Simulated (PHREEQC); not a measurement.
Predominance of Pb at 10 °C: total Pb 6e-06 mol/kgw, in an inert sodium salt; pH is set by adding NaOH or an inert acid, and the ionic strength runs from 0.010 to 0.54 mol/kgw over the map. No CO2 enters from the air. The second axis is log10 of total S(6) in mol/kgw; Pb is present as Pb, under 0.21 atm of O2. Only these solids could form: Litharge, Anglesite, Larnakite.  Each point names the form that holds most of the Pb.

The numbers come from PHREEQC with the ion-association model, wateq4f.dat.

```
log total S(6) | pH from 1 to 9 in steps of 0.5
  -0.9 | 2  2  2  2  2  2  2  2  2  2  2  2  2  2  3  3  3
 -1.23 | 1  2  2  2  2  2  2  2  2  2  2  2  2  3  3  3  3
 -1.57 | 1  1  2  2  2  2  2  2  2  2  2  2  2  3  3  3  3
  -1.9 | 1  1  1  2  2  2  2  2  2  2  2  2  2  3  3  3  3
 -2.23 | 1  1  1  1  1  1  1  1  1  1  1  1  1  3  3  3  3
 -2.57 | 1  1  1  1  1  1  1  1  1  1  1  1  1  3  3  3  3
  -2.9 | 1  1  1  1  1  1  1  1  1  1  1  1  1  3  3  3  3
 -3.23 | 1  1  1  1  1  1  1  1  1  1  1  1  1  1  3  3  3
 -3.57 | 1  1  1  1  1  1  1  1  1  1  1  1  1  1  3  3  3
  -3.9 | 1  1  1  1  1  1  1  1  1  1  1  1  1  1  4  3  3
 -4.23 | 1  1  1  1  1  1  1  1  1  1  1  1  1  1  4  4  4
 -4.57 | 1  1  1  1  1  1  1  1  1  1  1  1  1  1  4  4  4
  -4.9 | 1  1  1  1  1  1  1  1  1  1  1  1  1  1  4  4  4
```

Key: 1 = Pb+2, 2 = PbSO4 (aq), 3 = Larnakite (solid), 4 = PbOH+.

Phases and species missing from the database can't appear, and slow reactions may keep a real system off this map. At this temperature some constants are extrapolated from 25 °C, and those without enthalpy data are left unchanged.
